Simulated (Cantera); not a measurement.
A freely propagating, adiabatic, planar premixed flame of 5.65 % C₂H₆, 19.8 % O₂, 74.6 % N₂, equivalence ratio 1.0, unburnt at 300 K and 1.10 bar; mixture-averaged transport, grid criteria slope 0.08 and curve 0.16, no radiation.

Cantera simulation using GRI-Mech 3.0 (53 species, 325 reactions); the numbers are that mechanism's predictions, not measurements. Burning velocities carry a grid error of a few per cent, more on coarse grids.

x: mole fraction of selected species; z is measured from the peak of heat release.

```
z (mm)   T (K)  u (m/s)   x C₂H₆    x O₂    x C₂H₂    x CH₂    x N₂O    x NO₂
-------  -----  -------  -------  ------  --------  -------  -------  -------
-1.06      300    0.416   0.0565   0.198     <1e-8    <1e-8    <1e-8    <1e-8
-0.704     301    0.418   0.0564   0.197   9.19e-8    <1e-8    <1e-8    <1e-8
-0.528     306    0.425   0.0563   0.197   6.34e-7    <1e-8    <1e-8    <1e-8
-0.352     356    0.499   0.0553   0.192   1.09e-5    <1e-8    <1e-8  1.39e-7
-0.176     795     1.14   0.0412   0.154  0.000192  1.83e-8    <1e-8  7.72e-7
-0.0880   1252     1.84   0.0193   0.110  0.000499  2.86e-6        ?  2.34e-7
0         1676     2.49  0.00137  0.0616  0.000800  4.95e-5        ?  1.50e-8
0.0880    1839     2.74  2.99e-6  0.0347  0.000125  1.24e-5        ?    <1e-8
0.176     1890     2.80    <1e-8  0.0256   3.52e-6  5.12e-7  1.21e-7    <1e-8
0.352     1950     2.87    <1e-8  0.0203     <1e-8    <1e-8  1.25e-7    <1e-8
0.704     2023     2.96    <1e-8  0.0170     <1e-8    <1e-8  1.26e-7    <1e-8
1.41      2100     3.06    <1e-8  0.0139     <1e-8    <1e-8  1.31e-7    <1e-8
2.82      2169     3.14    <1e-8  0.0110     <1e-8    <1e-8  1.35e-7    <1e-8
```

Question: Complete the blanks.

Answer: 
- -0.0880, x N₂O: 2.72e-8
- 0, x N₂O: 5.82e-8
- 0.0880, x N₂O: 9.84e-8
